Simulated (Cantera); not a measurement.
Feed: 1 mol SiC, a varied amount of N2O, 82 mol N2, equilibrated at 1.30 bar.

These are equilibrium values from Cantera (NASA tables, ideal gas, pure condensed phases), not measurements of a reactor. Candidate condensed phases: C, Si, SiC, SiO2, Si2N2O, Si3N4; 34 gas species. Mutual solubility and eutectic melting of coexisting phases are not modelled. Equilibrium is a limit: real reactors are often held back by kinetics, nucleation or transport.

### Question
What condenses at these points (T in K, n(N2O) in mol): (1725, 1); (1025, 0.73); (1825, 0.53); (1725, 0.15); (1925, 0.11); (1225, 0.076); (2025, 0.11); (2125, 0.076)?

### Answer
```json
[
 {"T (K)": "1725", "n(N2O) in mol": "1", "condensed phases": "C + Si2N2O", "Si condensed (%)": "99.9"},
 {"T (K)": "1025", "n(N2O) in mol": "0.73", "condensed phases": "C + SiO2 + Si2N2O", "Si condensed (%)": "100.0"},
 {"T (K)": "1825", "n(N2O) in mol": "0.53", "condensed phases": "SiC + Si2N2O + Si3N4", "Si condensed (%)": "99.3"},
 {"T (K)": "1725", "n(N2O) in mol": "0.15", "condensed phases": "C + Si3N4", "Si condensed (%)": "99.9"},
 {"T (K)": "1925", "n(N2O) in mol": "0.11", "condensed phases": "SiC + Si3N4", "Si condensed (%)": "99.2"},
 {"T (K)": "1225", "n(N2O) in mol": "0.076", "condensed phases": "C + Si2N2O + Si3N4", "Si condensed (%)": "100.0"},
 {"T (K)": "2025", "n(N2O) in mol": "0.11", "condensed phases": "SiC + Si3N4", "Si condensed (%)": "97.5"},
 {"T (K)": "2125", "n(N2O) in mol": "0.076", "condensed phases": "SiC", "Si condensed (%)": "95.6"}
]
```
